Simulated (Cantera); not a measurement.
Cantera run:

```python
import numpy as np
import cantera as ct

gas_names = """
    H CHCL3 CH3 FeCL3 H2 CCL4 FeCL2 C3H8 Fe2CL6 CH2CL2 C2H6
""".split()
cond_names = """
    FeCL2(s) FeCL2(L) FeCL3(s) FeCL3(L)
""".split()


# ... load() reads the species with a 1 bar reference pressure and builds the phases ...
species = {s.name: s for s in load("nasa_gas.yaml", gas_names) + load("nasa_condensed.yaml", cond_names)}
# Each term lists the table entries of one substance; the one whose range holds T is used.
reactions = {
    '2 H(g) + CHCl3(g) + 3 FeCl2 = CH3(g) + 3 FeCl3(g)':
        [(-2, ['H']), (-1, ['CHCL3']), (-3, ['FeCL2(s)', 'FeCL2(L)']), (1, ['CH3']), (3, ['FeCL3'])],
    '3 H2(g) + 2 CCl4(g) + 8 FeCl2(g) = 8 FeCl3 + 2 CH3(g)':
        [(-3, ['H2']), (-2, ['CCL4']), (-8, ['FeCL2']), (8, ['FeCL3(s)', 'FeCL3(L)']), (2, ['CH3'])],
    'C3H8(g) + Fe2Cl6(g) = CH2Cl2(g) + 2 FeCl2 + C2H6(g)':
        [(-1, ['C3H8']), (-1, ['Fe2CL6']), (1, ['CH2CL2']), (2, ['FeCL2(s)', 'FeCL2(L)']), (1, ['C2H6'])],
}


def pick(names, T):
    return next(species[n] for n in names if species[n].thermo.min_temp <= T <= species[n].thermo.max_temp)


results = []
for label, terms in reactions.items():
    print(label)
    print("     T/K   dH/kJ  dS/(J/K)   dG/kJ   log10 K")
    for T in [300, 475, 500, 525, 550, 575, 600, 625, 650]:
        used = [(nu, pick(names, T)) for nu, names in terms]
        dH = sum(nu * s.thermo.h(T) for nu, s in used) / 1e6
        dS = sum(nu * s.thermo.s(T) for nu, s in used) / 1e3
        dG = dH - T * dS / 1e3
        logK = -dG * 1e6 / (ct.gas_constant * T * np.log(10))
        results.append((label, T, dH, dS, dG, logK, [s.name for _, s in used]))
        print(f"{T:8g} {dH:8.1f} {dS:8.1f} {dG:8.1f} {logK:8.2f}")
```

Result:

```
2 H(g) + CHCl3(g) + 3 FeCl2 = CH3(g) + 3 FeCl3(g)
     T/K   dH/kJ  dS/(J/K)   dG/kJ   log10 K
     300     79.9    347.3    -24.3     4.24
     475     67.3    314.5    -82.1     9.03
     500     65.3    310.4    -89.9     9.39
     525     63.3    306.6    -97.6     9.71
     550     61.3    302.8   -105.2    10.00
     575     59.3    299.2   -112.8    10.24
     600     57.2    295.7   -120.2    10.46
     625     55.1    292.3   -127.6    10.66
     650     53.0    289.0   -134.8    10.83
3 H2(g) + 2 CCl4(g) + 8 FeCl2(g) = 8 FeCl3 + 2 CH3(g)
     T/K   dH/kJ  dS/(J/K)   dG/kJ   log10 K
     300  -1581.6  -1879.1  -1017.9   177.23
     475  -1548.8  -1795.1   -696.1    76.55
     500  -1542.0  -1781.1   -651.4    68.05
     525  -1534.7  -1766.9   -607.1    60.40
     550  -1527.1  -1752.8   -563.1    53.47
     575  -1519.6  -1739.4   -519.4    47.18
     600  -1165.2  -1125.5   -489.9    42.65
     625  -1155.4  -1109.6   -461.9    38.61
     650  -1145.7  -1094.3   -434.4    34.91
C3H8(g) + Fe2Cl6(g) = CH2Cl2(g) + 2 FeCl2 + C2H6(g)
     T/K   dH/kJ  dS/(J/K)   dG/kJ   log10 K
     300   -103.8    -71.6    -82.4    14.34
     475   -101.7    -66.2    -70.3     7.73
     500   -101.4    -65.4    -68.7     7.17
     525   -101.0    -64.6    -67.0     6.67
     550   -100.5    -63.8    -65.4     6.21
     575   -100.1    -63.1    -63.8     5.80
     600    -99.6    -62.3    -62.3     5.42
     625    -99.1    -61.5    -60.7     5.07
     650    -98.7    -60.7    -59.2     4.76
```

Standard-state values (1 bar) from the NASA 1993 polynomials, evaluated with Cantera. Condensed species are held in their standard states even where they would react or evaporate.
